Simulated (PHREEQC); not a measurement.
Predominance of Mn at 25 °C: total Mn 0.0002 mol/kgw, in an inert sodium salt; pH is set by adding NaOH or an inert acid, and the ionic strength runs from 0.011 to 0.15 mol/kgw over the map. No CO2 enters from the air. The second axis is pe, inside the stability field of water, with full redox equilibrium. Solids allowed: Pyrochroite, Pyrolusite, Manganite, Hausmannite, Bixbyite. Others were left out.  Each point names the form that holds most of the Mn.

Computed with PHREEQC (ion-association model, wateq4f.dat).

**Question.** At pe = -2.5, how does the predominant form change with pH (grid from 3 to 13, step 1)?

**Answer.** Mn+2 at pH 3 to 9; Pyrochroite (solid) at pH 10; Hausmannite (solid) at pH 11 to 13.

**Question.** At pe = 9.5, how does the predominant form change with pH (grid from 1 to 10, step 1)?

**Answer.** Mn+2 at pH 1 to 6; Pyrolusite (solid) at pH 7 to 10.

Phases and species missing from the database can't appear, and slow reactions may keep a real system off this map.
